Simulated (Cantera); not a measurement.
Cantera with NASA thermochemical tables; ideal gases at 1 bar, condensed phases pure. Values are per mole of reaction as written; species without (g) are pure solids or liquids, kept so even where they would boil at 1 bar. TiO: taken at fixed stoichiometry.

O₂(g) + 2 TiCl₂ ⇌ 2 TiO + 4 Cl(g), with ΔH° = 430.8 kJ and ΔS° = 350.5 J/K at 300 K.

**Question.** How far is the shortcut ΔG° ≈ ΔH°(300 K) − T·ΔS°(300 K) from the full temperature-dependent value at 750, 775, 800, 825, 850, 875, 900, 925, 950, 975, 1000 K?

**Answer.** 
```tsv
T (K)	shortcut (kJ)	full (kJ)	difference (kJ)	difference in log10 K
750	167.9	167.5	0.5	-0.03
775	159.2	158.6	0.5	-0.04
800	150.4	149.8	0.6	-0.04
825	141.6	141.0	0.7	-0.04
850	132.9	132.1	0.7	-0.05
875	124.1	123.3	0.8	-0.05
900	115.4	114.5	0.9	-0.05
925	106.6	105.6	0.9	-0.05
950	97.8	96.8	1.0	-0.06
975	89.1	88.0	1.1	-0.06
1000	80.3	79.1	1.2	-0.06
```
The shortcut ignores the heat-capacity change of the reaction.
